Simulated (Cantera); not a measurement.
A closed system holds: 1 mol HMDSO, a varied amount of H₂O, 52 mol N₂, equilibrated at 34.0 Pa.

These are equilibrium values from Cantera (NASA tables, ideal gas, pure condensed phases), not measurements of a reactor. Candidate condensed phases: C, C₆H₆, C₇H₈, C₈H₁₈, H₂O, Si, SiC, SiO₂, Si₂N₂O, Si₃N₄; 151 gas species. The feed counts by its element totals alone. N₂ is the only nitrogen source here; it is nearly inert below about 1500 K, so the nitride shown seldom forms there in practice. Kinetics and transport are ignored.

Stable condensed phases, one row left out:

```
T in K \ n(H₂O) in mol
           2 2.9 4.3 6.3 9.1  13  19
    950    A   A   A   B   C   C   C
    925    A   A   B   B   C   C   C
    900    A   A   B   B   C   C   C
    875    A   A   B   B   C   C   C
    850    A   A   B   B   C   C   C
    825    A   A   B   B   C   C   C
    800    A   A   B   B   C   C   C
    750    A   A   B   B   B   C   C
```

A: C + SiO₂ + Si₂N₂O; B: C + SiO₂; C: SiO₂.

Problem. Give the row for 775 K.

Solution. 2: C + SiO₂ + Si₂N₂O; 2.9: C + SiO₂ + Si₂N₂O; 4.3: C + SiO₂; 6.3: C + SiO₂; 9.1: SiO₂; 13: SiO₂; 19: SiO₂.
